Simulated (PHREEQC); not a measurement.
PHREEQC input (ion-association model, phreeqc.dat):

```
SOLUTION 1
  temp 25
  units mmol/kgw
  pH 7 charge
  Cl 9.8
  Mg 40.9
  C(4) 19
  Na 19
  S(6) 36
END
```

Output:

```
Initial solution 1.

-----------------------------Solution composition------------------------------

	Elements           Molality       Moles

	C(4)              1.900e-02   1.900e-02
	Cl                9.800e-03   9.800e-03
	Mg                4.090e-02   4.090e-02
	Na                1.900e-02   1.900e-02
	S(6)              3.600e-02   3.600e-02

----------------------------Description of solution----------------------------

                                       pH  =   7.800      Charge balance
                                       pe  =   4.000
    Specific Conductance (µS/cm,  25°C)  = 5920
                        Density (g/cm³)  =   1.00290
                               Volume (L)  =   1.00347
                        Activity of water  =   0.998
                 Ionic strength (mol/kgw)  =   1.105e-01
                       Mass of water (kg)  =   1.000e+00
                 Total alkalinity (eq/kg)  =   1.900e-02
                       Total CO2 (mol/kg)  =   1.900e-02
                       Temperature (°C)  =  25.00
                  Electrical balance (eq)  =   4.347e-12
 Percent error, 100*(Cat-|An|)/(Cat+|An|)  =   0.00
                               Iterations  =   8
                                  Total H  = 1.110306e+02
                                  Total O  = 5.570678e+01

----------------------------Distribution of species----------------------------

                                               Log       Log       Log    mole V
   Species          Molality    Activity  Molality  Activity     Gamma  cm³/mol

   OH-             8.458e-07   6.377e-07    -6.073    -6.195    -0.123     -3.70
   H+              1.929e-08   1.584e-08    -7.715    -7.800    -0.085      0.00
   H2O             5.551e+01   9.982e-01     1.744    -0.001     0.000     18.07
C(4)          1.900e-02
   HCO3-           1.621e-02   1.268e-02    -1.790    -1.897    -0.107     25.22
   MgHCO3+         1.810e-03   1.379e-03    -2.742    -2.860    -0.118      5.67
   CO2             4.412e-04   4.526e-04    -3.355    -3.344     0.011     34.43
   MgCO3           3.247e-04   3.330e-04    -3.489    -3.478     0.011    -17.09
   CO3-2           1.003e-04   3.754e-05    -3.999    -4.425    -0.427     -4.09
   NaHCO3          9.880e-05   1.013e-04    -4.005    -3.994     0.011      1.80
   NaCO3-          1.281e-05   9.934e-06    -4.893    -5.003    -0.110     -0.23
   (CO2)2          3.665e-09   3.759e-09    -8.436    -8.425     0.011     68.87
Cl            9.800e-03
   Cl-             9.800e-03   7.442e-03    -2.009    -2.128    -0.120     18.35
H(0)          3.464e-27
   H2              1.732e-27   1.777e-27   -26.761   -26.750     0.011     28.61
Mg            4.090e-02
   Mg+2            2.343e-02   9.296e-03    -1.630    -2.032    -0.402    -21.11
   MgSO4           1.533e-02   1.572e-02    -1.814    -1.803     0.011      5.84
   MgHCO3+         1.810e-03   1.379e-03    -2.742    -2.860    -0.118      5.67
   MgCO3           3.247e-04   3.330e-04    -3.489    -3.478     0.011    -17.09
   MgOH+           2.672e-06   2.127e-06    -5.573    -5.672    -0.099     (0)
Na            1.900e-02
   Na+             1.823e-02   1.421e-02    -1.739    -1.847    -0.108     -1.07
   NaSO4-          6.570e-04   5.139e-04    -3.182    -3.289    -0.107     16.46
   NaHCO3          9.880e-05   1.013e-04    -4.005    -3.994     0.011      1.80
   NaCO3-          1.281e-05   9.934e-06    -4.893    -5.003    -0.110     -0.23
   NaOH            8.835e-19   9.063e-19   -18.054   -18.043     0.011     (0)
O(0)          2.565e-39
   O2              1.283e-39   1.316e-39   -38.892   -38.881     0.011     30.40
S(6)          3.600e-02
   SO4-2           2.001e-02   7.216e-03    -1.699    -2.142    -0.443     15.65
   MgSO4           1.533e-02   1.572e-02    -1.814    -1.803     0.011      5.84
   NaSO4-          6.570e-04   5.139e-04    -3.182    -3.289    -0.107     16.46
   HSO4-           1.433e-08   1.111e-08    -7.844    -7.954    -0.110     40.55

------------------------------Saturation indices-------------------------------

  Phase               SI** log IAP   log K(298 K,   1 atm)

  CO2(g)           -1.88     -3.34   -1.47  CO2
  H2(g)           -23.65    -26.75   -3.10  H2
  H2O(g)           -1.50     -0.00    1.50  H2O
  Halite           -5.55     -3.98    1.57  NaCl
  O2(g)           -35.99    -38.88   -2.89  O2

**For a gas, SI = log10(fugacity). Fugacity = pressure * phi / 1 atm.
  For ideal gases, phi = 1.
```

Precipitation was switched off in this run. Rows of some solids may be left out of the saturation table. The pe isn't typed and stays at its default of 4, so the indices of metals, sulfur and redox gases mean little.
